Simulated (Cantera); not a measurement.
Input (Python, Cantera):

```python
import numpy as np
import cantera as ct

gas = ct.Solution("gri30.yaml")
gas.TPX = 1550, 1500000, {'C2H4': 0.0026, 'O2': 0.028, 'N2': 1}
reactor = ct.IdealGasConstPressureReactor(gas, energy="off", clone=False)
net = ct.ReactorNet([reactor])
net.rtol, net.atol = 1e-08, 1e-18
show = ['C2H4', 'O2', 'CH2O', 'O', 'CO2']
times = np.geomspace(0.0007, 10, 10)

steps = ct.SolutionArray(gas, extra=["t"])
rows = []
print(f"{'t/s':>10s}{'T/K':>9s}{'P/Pa':>11s}" + "".join(f"{s:>11s}" for s in show))
for t in times:
    while net.time < t:
        t_next = net.step()
        steps.append(gas.state, t=t_next)
    rows.append([np.interp(t, steps.t, y) for y in (steps.T, steps.P, *steps(*show).X.T)])
    print(f"{t:10.3e}{rows[-1][0]:9.1f}{rows[-1][1]:11.4g}" + "".join(f"{x:11.3e}" for x in rows[-1][2:]))
rate = np.gradient(steps.T, steps.t)
print("integrator steps:", len(steps.t))
if steps.T.max() > steps.T[0] + 200:
    print(f"time of steepest temperature rise: {steps.t[rate.argmax()]:.4e} s")
gas.TPX = 1550, 1500000, {'C2H4': 0.0026, 'O2': 0.028, 'N2': 1}
gas.equilibrate("TP")
print(f"equilibrium (TP): T = {gas.T:.1f} K  " + "  ".join(f"{s} {gas[s].X[0]:.3e}" for s in show))
```

Result:

```
       t/s      T/K       P/Pa       C2H4         O2       CH2O          O        CO2
 7.000e-04   1550.0    1.5e+06  9.175e-21  1.984e-02  5.353e-14  1.716e-05  4.513e-03
 2.027e-03   1550.0    1.5e+06  1.250e-22  1.963e-02  3.617e-15  3.534e-06  4.971e-03
 5.867e-03   1550.0    1.5e+06  4.423e-24  1.960e-02  4.878e-16  6.739e-07  5.041e-03
 1.698e-02   1550.0    1.5e+06  7.832e-25  1.960e-02  1.905e-16  2.934e-07  5.045e-03
 4.917e-02   1550.0    1.5e+06  5.770e-25  1.960e-02  1.785e-16  2.847e-07  5.045e-03
 1.424e-01   1550.0    1.5e+06  2.838e-25  1.960e-02  1.613e-16  2.847e-07  5.045e-03
 4.121e-01   1550.0    1.5e+06  3.647e-26  1.960e-02  1.203e-16  2.847e-07  5.045e-03
 1.193e+00   1550.0    1.5e+06  9.803e-29  1.960e-02  5.157e-17  2.846e-07  5.045e-03
 3.454e+00   1550.0    1.5e+06  1.901e-32  1.960e-02  4.452e-18  2.846e-07  5.045e-03
 1.000e+01   1550.0    1.5e+06  7.115e-38  1.960e-02  2.451e-20  2.846e-07  5.045e-03
integrator steps: 1840
equilibrium (TP): T = 1550.0 K  C2H4 6.474e-48  O2 1.933e-02  CH2O 2.114e-20  O 2.828e-07  CO2 5.046e-03
```

Model: GRI-Mech 3.0 (53 species, 325 reactions), integrated in Cantera. GRI-Mech 3.0 was tuned for natural gas; its chemistry of ethylene as a main component is partial and can be far from experiment. The pressure lies above the range GRI-Mech 3.0 was tuned for (to about 10 atm).
